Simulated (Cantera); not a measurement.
A perfectly stirred reactor is fed with 5.27 % C₂H₆, 19.8 % O₂, 74.9 % N₂, equivalence ratio 0.93, at 62000 Pa; it is adiabatic with a 425 K inlet, and is followed from long to short residence time, starting on the burning branch (τ in s: 0.13, 0.039, 0.011, 0.0033, 0.00096, 0.00028, 8.1e-05, 2.3e-05, 6.8e-06).

Cantera simulation using GRI-Mech 3.0 (53 species, 325 reactions); the numbers are that mechanism's predictions, not measurements.

Predict: blow-out, bracketed by the residence times tried; x(C₂H₆) at τ = 0.130 s; x(O₂) at τ = 0.130 s; x(OH) at τ = 0.130 s; x(CH₄) at τ = 0.130 s; x(NO) at τ = 0.130 s; x(C₂H₆) at τ = 0.960 ms; x(O₂) at τ = 0.960 ms; x(OH) at τ = 0.960 ms; x(CH₄) at τ = 0.960 ms; x(NO) at τ = 0.960 ms.

blow-out, bracketed by the residence times tried: burning at 0.280 ms, out at 81.0 µs
x(C₂H₆) at τ = 0.130 s: 2.12e-7
x(O₂) at τ = 0.130 s: 0.0175
x(OH) at τ = 0.130 s: 0.00511
x(CH₄) at τ = 0.130 s: 2.15e-7
x(NO) at τ = 0.130 s: 0.00168
x(C₂H₆) at τ = 0.960 ms: 1.96e-5
x(O₂) at τ = 0.960 ms: 0.0295
x(OH) at τ = 0.960 ms: 0.00883
x(CH₄) at τ = 0.960 ms: 4.17e-6
x(NO) at τ = 0.960 ms: 8.28e-5
